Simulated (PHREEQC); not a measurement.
Predominance of Mn at 25 °C: total Mn 1e-05 mol/kgw, in an inert sodium salt; pH is set by adding NaOH or an inert acid, and the ionic strength runs from 0.0011 to 0.14 mol/kgw over the map. No CO2 enters from the air. The second axis is pe, inside the stability field of water, with full redox equilibrium. Only these solids could form: Pyrochroite, Pyrolusite, Manganite, Hausmannite, Bixbyite.  Each point names the form that holds most of the Mn.

Computed with PHREEQC (ion-association model, wateq4f.dat).

### Question
Which form predominates at each of these points? (1) pH 10, pe 8 (Eh 0.47 V); (2) pH 12, pe -2.5 (Eh -0.15 V); (3) pH 5, pe 8 (Eh 0.47 V); (4) pH 12, pe -7 (Eh -0.41 V); (5) pH 5, pe 0.5 (Eh 0.03 V); (6) pH 12, pe 6.5 (Eh 0.38 V).

### Answer
(1) Pyrolusite (solid); (2) Hausmannite (solid); (3) Mn+2; (4) Pyrochroite (solid); (5) Mn+2; (6) Pyrolusite (solid).

Phases and species missing from the database can't appear, and slow reactions may keep a real system off this map.
